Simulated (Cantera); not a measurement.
Charge: 1 mol Ti(NMe2)4, 6.9 mol NH3, at 1725 K and 0.00620 bar.

Equilibrium computed with Cantera from the NASA thermochemical tables; the gas is ideal and each condensed phase is pure. Candidate condensed phases: C, C6H6, C7H8, C8H18, Ti, TiC, TiN; 93 gas species. The feed counts by its element totals alone. TiC: taken at fixed stoichiometry. Rates play no part.

Base state: H2 0.801, N2 0.195, H 0.00211, HCN 0.00166, C2H2 (acetylene) 7.38e-5, HNC 5.27e-5 (mole fractions); condensed: C(graphite) + TiC(s).

Task: What changes in the equilibrium state with this change: Ti(NMe2)4 replaced by TiCl4?

Result: 
| species | before | after |
|---|---|---|
| H2 | 0.801 | 0.553 |
| HCl | 0 | 0.242 |
| N2 | 0.195 | 0.196 |
| TiCl3 | 0 | 0.00525 |
| HCN | 0.00166 | 0 |
| TiCl2 | 0 | 0.00106 |
| Cl | 0 | 0.000594 |
| C(graphite), mol | 6.95 | 0 |
| TiC(s), mol | 1.00 | 0 |
| TiN(s), mol | 0 | 0.902 |
The tables' values for TiCl2 are old estimates; treat these amounts as uncertain. TiN: taken at fixed stoichiometry. Further candidate phases: NH4Cl, TiCl2, TiCl3, TiCl4.
